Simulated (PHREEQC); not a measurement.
PHREEQC input (ion-association model, phreeqc.dat):

```
SOLUTION 1
  temp 20
  units mol/kgw
  pH 7 charge
  S(6) 0.12
  Zn 0.12
  Cl 0.00455
  K 0.00455
END
```

Output (species under 1e-10 mol/kgw left out):

```
Initial solution 1.

-----------------------------Solution composition------------------------------

	Elements           Molality       Moles

	Cl                4.550e-03   4.550e-03
	K                 4.550e-03   4.550e-03
	S(6)              1.200e-01   1.200e-01
	Zn                1.200e-01   1.200e-01

----------------------------Description of solution----------------------------

                                       pH  =   5.579      Charge balance
                                       pe  =   4.000
    Specific Conductance (µS/cm,  20°C)  = 7715
                        Density (g/cm³)  =   1.01775
                               Volume (L)  =   1.00193
                        Activity of water  =   0.997
                 Ionic strength (mol/kgw)  =   2.457e-01
                       Mass of water (kg)  =   1.000e+00
                 Total alkalinity (eq/kg)  =  -1.222e-14
                       Temperature (°C)  =  20.00
                  Electrical balance (eq)  =   9.107e-11
 Percent error, 100*(Cat-|An|)/(Cat+|An|)  =   0.00
                               Iterations  =   7
                                  Total H  = 1.110124e+02
                                  Total O  = 5.598622e+01

----------------------------Distribution of species----------------------------

                                               Log       Log       Log    mole V
   Species          Molality    Activity  Molality  Activity     Gamma  cm³/mol

   H+              3.331e-06   2.635e-06    -5.477    -5.579    -0.102      0.00
   OH-             3.743e-09   2.590e-09    -8.427    -8.587    -0.160     -3.64
   H2O             5.551e+01   9.971e-01     1.744    -0.001     0.000     18.05
Cl            4.550e-03
   Cl-             4.390e-03   3.083e-03    -2.358    -2.511    -0.154     18.32
   ZnCl+           1.588e-04   1.119e-04    -3.799    -3.951    -0.152    -19.75
   ZnOHCl          6.162e-07   6.521e-07    -6.210    -6.186     0.025     (0)
   ZnCl2           3.345e-07   3.540e-07    -6.476    -6.451     0.025    112.53
   ZnCl3-          1.685e-09   1.188e-09    -8.773    -8.925    -0.152     14.98
K             4.550e-03
   K+              4.236e-03   2.957e-03    -2.373    -2.529    -0.156      9.21
   KSO4-           3.141e-04   2.310e-04    -3.503    -3.636    -0.134     34.38
S(6)          1.200e-01
   SO4-2           4.444e-02   1.215e-02    -1.352    -1.915    -0.563     15.47
   ZnSO4           4.370e-02   4.624e-02    -1.360    -1.335     0.025     22.58
   Zn(SO4)2-2      1.577e-02   4.749e-03    -1.802    -2.323    -0.521    -13.87
   KSO4-           3.141e-04   2.310e-04    -3.503    -3.636    -0.134     34.38
   HSO4-           3.776e-06   2.797e-06    -5.423    -5.553    -0.130     40.31
Zn            1.200e-01
   Zn+2            6.037e-02   1.688e-02    -1.219    -1.773    -0.553    -24.13
   ZnSO4           4.370e-02   4.624e-02    -1.360    -1.335     0.025     22.58
   Zn(SO4)2-2      1.577e-02   4.749e-03    -1.802    -2.323    -0.521    -13.87
   ZnCl+           1.588e-04   1.119e-04    -3.799    -3.951    -0.152    -19.75
   ZnOH+           6.430e-06   4.763e-06    -5.192    -5.322    -0.130     (0)
   ZnOHCl          6.162e-07   6.521e-07    -6.210    -6.186     0.025     (0)
   ZnCl2           3.345e-07   3.540e-07    -6.476    -6.451     0.025    112.53
   Zn(OH)2         2.876e-08   3.043e-08    -7.541    -7.517     0.025     (0)
   ZnCl3-          1.685e-09   1.188e-09    -8.773    -8.925    -0.152     14.98

------------------------------Saturation indices-------------------------------

  Phase               SI** log IAP   log K(293 K,   1 atm)

  H2(g)           -19.20    -22.29   -3.09  H2
  H2O(g)           -1.63     -0.00    1.63  H2O
  O2(g)           -46.60    -49.45   -2.85  O2
  Sylvite          -5.91     -5.04    0.87  KCl
  Zn(OH)2(e)       -2.12      9.38   11.50  Zn(OH)2

**For a gas, SI = log10(fugacity). Fugacity = pressure * phi / 1 atm.
  For ideal gases, phi = 1.
```

No solid was allowed to form. Species that the database lacks are ignored. Rows of some solids may be left out of the saturation table. The pe isn't typed and stays at its default of 4, so the indices of metals, sulfur and redox gases mean little. The printed conductance leaves out ions that have no diffusion coefficient in the database.
